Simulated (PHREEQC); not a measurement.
NaOH is added in steps, without added water, to 1 kg of water holding 0.038 mol HF, 0.00093 mol KF and 0.0026 mol H2SiF6, at 25 °C. Oxygen is held at 0.21 atm. No CO2 enters from the air. The run lets Quartz precipitate or redissolve, and no other solid.

Base run: PHREEQC, ion-association model, wateq4f.dat. Each further column changes one thing. The table gives pH.

```csv
NaOH added (mol),base,HF left out,temperature from 25 to 40 °C,diluted 100-fold with water,no solid may form
0,2.15,2.44,2.17,3.46,2.15
0.0075,2.48,3.79,2.53,11.80,2.48
0.015,2.81,4.85,2.89,12.10,2.81
0.01875,2.97,11.03,3.06,12.20,2.97
0.02625,3.28,11.83,3.38,12.34,3.28
0.03375,3.64,12.10,3.76,12.44,3.64
0.04125,4.42,12.27,4.54,12.53,4.42
0.045,5.09,12.33,5.01,12.56,5.27
0.0525,5.49,12.43,5.42,12.62,5.81
0.06,11.48,12.52,11.02,12.68,11.48
```

wateq4f.dat counts part of the HF as a dimer, H2F2, which phreeqc.dat doesn't know; its constant is uncertain. SiF6-2 is the database's only silicon fluoride. At this temperature some constants are extrapolated from 25 °C, and those without enthalpy data are left unchanged. In at least one series the solution becomes supersaturated in solids that the run did not let form, among them Quartz.
